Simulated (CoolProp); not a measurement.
Vapour pressure (bar) of CF3OCH3 (HFE-143m): the reference equation beside estimates from Tc = 377.9 K, pc = 36.45 bar, ω = 0.289.

Computed with CoolProp (reference Helmholtz-energy equation of state, Akasaka 2012).

| T (K) | reference | van der Waals | Redlich-Kwong | Soave-Redlich-Kwong | Peng-Robinson |
|---|---|---|---|---|---|
| 297 | 5.552 | 12.86 | 7.887 | 5.619 | 5.550 |
| 303.4 | 6.677 | 14.20 | 9.191 | 6.767 | 6.680 |
| 309.9 | 7.986 | 15.65 | 10.66 | 8.105 | 7.997 |
| 316.3 | 9.454 | 17.16 | ___ | 9.606 | ___ |
| 322.7 | 11.11 | 18.76 | ___ | ___ | 11.15 |
| 329.2 | 13.01 | ___ | 15.95 | 13.24 | 13.07 |
| 335.6 | 15.11 | 22.27 | 18.03 | 15.38 | 15.20 |
| 342.1 | 17.49 | ___ | 20.32 | 17.81 | ___ |

What belongs in the gaps?


- 316.3, Redlich-Kwong: 12.25
- 316.3, Peng-Robinson: 9.476
- 322.7, Redlich-Kwong: 14.00
- 322.7, Soave-Redlich-Kwong: 11.30
- 329.2, van der Waals: 20.48
- 342.1, van der Waals: 24.17
- 342.1, Peng-Robinson: 17.61

Absolute difference from the reference over all 8 rows, mean and median: van der Waals 79.2 and 75.2 %, Redlich-Kwong 28.4 and 27.8 %, Soave-Redlich-Kwong 1.6 and 1.7 %, Peng-Robinson 0.3 and 0.3 %.
